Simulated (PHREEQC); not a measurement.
PHREEQC input (ion-association model, wateq4f.dat):

```
SOLUTION 1
  temp 25
  units mmol/kgw
  pH 7 charge
  Cl 3.8
  Ni 1.9
END
```

Output (species under 1e-10 mol/kgw left out):

```
Initial solution 1.

-----------------------------Solution composition------------------------------

	Elements           Molality       Moles

	Cl                3.800e-03   3.800e-03
	Ni                1.900e-03   1.900e-03

----------------------------Description of solution----------------------------

                                       pH  =   6.348      Charge balance
                                       pe  =   4.000
                        Activity of water  =   1.000
                 Ionic strength (mol/kgw)  =   5.673e-03
                       Mass of water (kg)  =   1.000e+00
                 Total alkalinity (eq/kg)  =   4.131e-14
                       Temperature (°C)  =  25.00
                  Electrical balance (eq)  =   5.984e-12
 Percent error, 100*(Cat-|An|)/(Cat+|An|)  =   0.00
                               Iterations  =   4
                                  Total H  = 1.110124e+02
                                  Total O  = 5.550622e+01

----------------------------Distribution of species----------------------------

                                               Log       Log       Log    mole V
   Species          Molality    Activity  Molality  Activity     Gamma  cm³/mol

   H+              4.820e-07   4.484e-07    -6.317    -6.348    -0.031      0.00
   OH-             2.422e-08   2.232e-08    -7.616    -7.651    -0.035     (0)
   H2O             5.551e+01   9.999e-01     1.744    -0.000     0.000     18.07
Cl            3.800e-03
   Cl-             3.787e-03   3.491e-03    -2.422    -2.457    -0.035     (0)
   NiCl+           1.300e-05   1.200e-05    -4.886    -4.921    -0.035     (0)
   NiCl2           1.519e-07   1.521e-07    -6.818    -6.818     0.001     (0)
Ni            1.900e-03
   Ni+2            1.886e-03   1.368e-03    -2.724    -2.864    -0.139     (0)
   NiCl+           1.300e-05   1.200e-05    -4.886    -4.921    -0.035     (0)
   NiOH+           4.564e-07   4.212e-07    -6.341    -6.375    -0.035     (0)
   NiCl2           1.519e-07   1.521e-07    -6.818    -6.818     0.001     (0)
   Ni(OH)2         6.796e-10   6.805e-10    -9.168    -9.167     0.001     (0)

------------------------------Saturation indices-------------------------------

  Phase               SI** log IAP   log K(298 K,   1 atm)

  Bunsenite        -2.62      9.83   12.45  NiO
  H2(g)           -20.70    -23.85   -3.15  H2
  H2O(g)           -1.51     -0.00    1.51  H2O
  Ni(OH)2          -0.97      9.83   10.80  Ni(OH)2
  O2(g)           -41.79    -44.69   -2.89  O2

**For a gas, SI = log10(fugacity). Fugacity = pressure * phi / 1 atm.
  For ideal gases, phi = 1.
```

Precipitation was switched off in this run. Rows of some solids may be left out of the saturation table. The pe isn't typed and stays at its default of 4, so the indices of metals, sulfur and redox gases mean little.
